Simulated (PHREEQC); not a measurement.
PHREEQC input (ion-association model, wateq4f.dat):

```
SOLUTION_SPECIES
  PO4-3 + 3H+ = H3PO4  # constants of phreeqc.dat
    -log_k 21.721
    -delta_h -10.1 kJ
SOLUTION 1
  temp 70
  units mol/kgw
  pH 7 charge
  F 0.03756
  K 0.00016
  Si 0.0014
  N(-3) 0.0028
  P 0.066
END
```

Output (species under 1e-10 mol/kgw left out):

```
Initial solution 1.

-----------------------------Solution composition------------------------------

	Elements           Molality       Moles

	F                 3.756e-02   3.756e-02
	K                 1.600e-04   1.600e-04
	N(-3)             2.800e-03   2.800e-03
	P                 6.600e-02   6.600e-02
	Si                1.400e-03   1.400e-03

----------------------------Description of solution----------------------------

                                       pH  =   1.827      Charge balance
                                       pe  =   4.000
                        Activity of water  =   0.998
                 Ionic strength (mol/kgw)  =   2.132e-02
                       Mass of water (kg)  =   1.000e+00
                 Total alkalinity (eq/kg)  =  -1.006e-01
                       Temperature (°C)  =  70.00
                  Electrical balance (eq)  =  -1.277e-13
 Percent error, 100*(Cat-|An|)/(Cat+|An|)  =  -0.00
                               Iterations  =  11
                                  Total H  = 1.112508e+02
                                  Total O  = 5.577029e+01

----------------------------Distribution of species----------------------------

                                               Log       Log       Log    mole V
   Species          Molality    Activity  Molality  Activity     Gamma  cm³/mol

   H+              1.698e-02   1.491e-02    -1.770    -1.827    -0.057      0.00
   H2O             5.551e+01   9.980e-01     1.744    -0.001     0.000     18.43
F             3.756e-02
   HF              2.781e-02   2.794e-02    -1.556    -1.554     0.002     (0)
   SiF6-2          1.382e-03   7.563e-04    -2.860    -3.121    -0.262     (0)
   F-              6.110e-04   5.206e-04    -3.214    -3.284    -0.070     (0)
   H2F2            3.514e-04   3.531e-04    -3.454    -3.452     0.002     (0)
   HF2-            7.470e-05   6.364e-05    -4.127    -4.196    -0.070     (0)
K             1.600e-04
   K+              1.600e-04   1.364e-04    -3.796    -3.865    -0.069     (0)
N(-3)         2.800e-03
   NH4+            2.800e-03   2.397e-03    -2.553    -2.620    -0.068     (0)
   NH3             1.426e-09   1.426e-09    -8.846    -8.846     0.000     (0)
P             6.600e-02
   H3PO4           4.951e-02   4.975e-02    -1.305    -1.303     0.002     (0)
   H2PO4-          1.649e-02   1.422e-02    -1.783    -1.847    -0.064     (0)
   HPO4-2          1.347e-07   7.372e-08    -6.871    -7.132    -0.262     (0)
Si            1.400e-03
   SiF6-2          1.382e-03   7.563e-04    -2.860    -3.121    -0.262     (0)
   H4SiO4          1.834e-05   1.843e-05    -4.737    -4.735     0.002     (0)

------------------------------Saturation indices-------------------------------

  Phase               SI** log IAP   log K(343 K,   1 atm)

  Chalcedony       -1.64     -4.73   -3.10  SiO2
  Cristobalite     -1.67     -4.73   -3.06  SiO2
  H2(g)           -11.65    -14.97   -3.32  H2
  H2O(g)           -0.50     -0.00    0.50  H2O
  NH3(g)           -9.83     -8.85    0.98  NH3
  O2(g)           -46.73    -49.82   -3.09  O2
  Quartz           -1.33     -4.73   -3.40  SiO2
  Silicagel        -2.14     -4.73   -2.59  SiO2
  SiO2(a)          -2.34     -4.73   -2.39  SiO2

**For a gas, SI = log10(fugacity). Fugacity = pressure * phi / 1 atm.
  For ideal gases, phi = 1.
```

No solid was allowed to form. H3PO4, which wateq4f.dat lacks, is added to it with the constant of phreeqc.dat. Away from 25 °C the constants follow the database's enthalpies or fits; those with neither stay at their 25 °C values. SiF6-2 is the database's only silicon fluoride. Rows of some solids may be left out of the saturation table. The pe isn't typed and stays at its default of 4, so the indices of metals, sulfur and redox gases mean little. Solids whose constants lack an enthalpy keep their 25 °C log K in the table.
